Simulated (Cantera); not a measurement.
**Stirred combustor or abatement burner**

A perfectly stirred reactor is fed with 7.13 % C2H4, 19.5 % O2, 73.4 % N2, at 1.01 bar; it is adiabatic with a 400 K inlet, and is followed from long to short residence time, starting on the burning branch (τ in s: 0.024, 0.013, 0.0068, 0.0036, 0.0019, 0.001, 0.00053, 0.00028, 0.00015, 8e-05, 4.2e-05).

Computed with Cantera and GRI-Mech 3.0 (53 species, 325 reactions). GRI-Mech 3.0 was tuned for natural gas; its chemistry of ethylene as a main component is partial and can be far from experiment.

```json
[
 {"τ (s)": "0.024", "T (K)": "2393", "x C2H4": "2.69e-6", "x O2": "0.00585", "x N2O": "1.47e-7", "x NO": "0.00163", "x CH2O": "5.02e-7"},
 {"τ (s)": "0.013", "T (K)": "2370", "x C2H4": "4.44e-6", "x O2": "0.00697", "x N2O": "1.40e-7", "x NO": "0.00135", "x CH2O": "7.72e-7"},
 {"τ (s)": "0.0068", "T (K)": "2336", "x C2H4": "7.36e-6", "x O2": "0.00852", "x N2O": "1.29e-7", "x NO": "0.00105", "x CH2O": "1.17e-6"},
 {"τ (s)": "0.0036", "T (K)": "2293", "x C2H4": "1.19e-5", "x O2": "0.0103", "x N2O": "1.17e-7", "x NO": "0.000768", "x CH2O": "1.74e-6"},
 {"τ (s)": "0.0019", "T (K)": "2244", "x C2H4": "1.95e-5", "x O2": "0.0124", "x N2O": "1.06e-7", "x NO": "0.000539", "x CH2O": "2.60e-6"},
 {"τ (s)": "0.0010", "T (K)": "2190", "x C2H4": "3.26e-5", "x O2": "0.0145", "x N2O": "9.85e-8", "x NO": "0.000371", "x CH2O": "3.99e-6"},
 {"τ (s)": "0.00053", "T (K)": "2134", "x C2H4": "5.57e-5", "x O2": "0.0166", "x N2O": "9.32e-8", "x NO": "0.000258", "x CH2O": "6.33e-6"},
 {"τ (s)": "0.00028", "T (K)": "2080", "x C2H4": "9.93e-5", "x O2": "0.0190", "x N2O": "8.93e-8", "x NO": "0.000182", "x CH2O": "1.06e-5"},
 {"τ (s)": "0.00015", "T (K)": "2027", "x C2H4": "0.000184", "x O2": "0.0217", "x N2O": "8.63e-8", "x NO": "0.000130", "x CH2O": "1.86e-5"},
 {"τ (s)": "8.0e-5", "T (K)": "1970", "x C2H4": "0.000370", "x O2": "0.0259", "x N2O": "8.31e-8", "x NO": "9.03e-5", "x CH2O": "3.53e-5"},
 {"τ (s)": "4.2e-5", "T (K)": "1887", "x C2H4": "0.000911", "x O2": "0.0344", "x N2O": "7.58e-8", "x NO": "5.28e-5", "x CH2O": "8.03e-5"}
]
```
x: mole fraction; the columns are a selection and need not sum to one.
